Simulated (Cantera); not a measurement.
An adiabatic, constant-volume homogeneous reactor starts with C₃H₈ : O₂ : N₂ : CO₂ = 1 : 4.17 : 17.5 : 2.6 (molar parts), equivalence ratio 1.2, at 950 K and 0.330 bar. Integrator tolerance rtol = 1e-08.

Computed with Cantera and GRI-Mech 3.0 (53 species, 325 reactions). GRI-Mech 3.0 was tuned for natural gas; its chemistry of propane as a main component is partial and can be far from experiment. Below about 1000 K GRI-Mech 3.0 lacks low-temperature oxidation paths.

```
quantity                                                             before                                      after
---------------------------------  ----------------------------------------  -----------------------------------------
temperature at 0.100 s                                                950 K                                     2748 K
equilibrium temperature                                              2517 K                                     2748 K
x(C₃H₈) at 0.100 s                    0.0395 (gas-phase equilibrium <1e-12)      <1e-12 (gas-phase equilibrium <1e-12)
x(O₂) at 0.100 s                      0.165 (gas-phase equilibrium 0.00640)      0.0208 (gas-phase equilibrium 0.0208)
x(CO₂) at 0.100 s                       0.103 (gas-phase equilibrium 0.134)      0.0924 (gas-phase equilibrium 0.0924)
x(CH₂) at 0.100 s                     <1e-12 (gas-phase equilibrium <1e-12)      <1e-12 (gas-phase equilibrium <1e-12)
x(C₂H₆) at 0.100 s                   2.40e-6 (gas-phase equilibrium <1e-12)      <1e-12 (gas-phase equilibrium <1e-12)
x(H₂O₂) at 0.100 s                  5.80e-7 (gas-phase equilibrium 7.39e-8)    1.33e-7 (gas-phase equilibrium 1.33e-7)
x(CH₂O) at 0.100 s                 4.67e-6 (gas-phase equilibrium 2.86e-10)  4.18e-10 (gas-phase equilibrium 4.18e-10)
time of steepest temperature rise                               not reached                                    34.9 µs
```

Q: Which change was made?
(A) initial temperature 950 to 1175 K
(B) initial temperature 950 to 1623 K
(C) initial temperature 950 to 1200 K
(D) initial temperature 950 to 1800 K

A: D, initial temperature 950 to 1800 K
